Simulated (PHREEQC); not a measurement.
# Spent oxide etchant with metal-bearing waste water (model solution)

Solution A (16 mmol/kgw NH4HF2, 0.036 mmol/kgw H2SiF6, 7.2 mmol/kgw HBF4 and 0.11 mmol/kgw HCl) is mixed with solution B (1.4 mmol/kgw FeSO4 and 0.36 mmol/kgw CaCl2) at 13 °C; shares are by mass of water, 1 kg in all. The system is closed to oxygen. The system is closed to CO2. Nothing may precipitate in this run.

The series has 11 steps of share of solution B, from 0 to 1.

Computed with PHREEQC (ion-association model, phreeqc.dat).

### Question
Between which two steps does the pH jump most, and from what to what?

### Answer
Between share of solution B = 0.9 and 1: from 3.05 to 6.47.

Along this series the solution becomes supersaturated in solids that the run did not let form, among them Fluorite. At this temperature some constants are extrapolated from 25 °C, and those without enthalpy data are left unchanged. SiF6-2 is the database's only silicon fluoride. Real BF4- forms and hydrolyses slowly; the run takes it at equilibrium. Fluoro complexes past AlF4- and FeF3 are missing from the database.
